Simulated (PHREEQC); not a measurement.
Cooling-tower water: speciation

A made-up water analysis in mmol/kgw, 25 °C, pH 8.64, pe 10.5: Na 7.2; K 1.45; Ca 3.04; Mg 4.21; Cl 9.08; S(6) 5.74; Alkalinity (meq/kgw) 3.47; Cd 0.114; Ni 0.224; F 0.00284; N(5) 0.00535.

Valence states are taken as typed.

Equilibrium calculation in PHREEQC: ion-association model, wateq4f.dat.

Give the saturation index SI = log(IAP/K) of Brucite (Mg(OH)2), CdOHCl (CdOHCl), Halite (NaCl), Epsomite (MgSO4:7H2O), before anything precipitates. Which could form?

Brucite -2.32; CdOHCl -1.51; Halite -5.92; Epsomite -3.28. All of them are undersaturated. (pH 8.64.)

The database's nickel carbonate constants are estimates that later reviews lower a good deal.
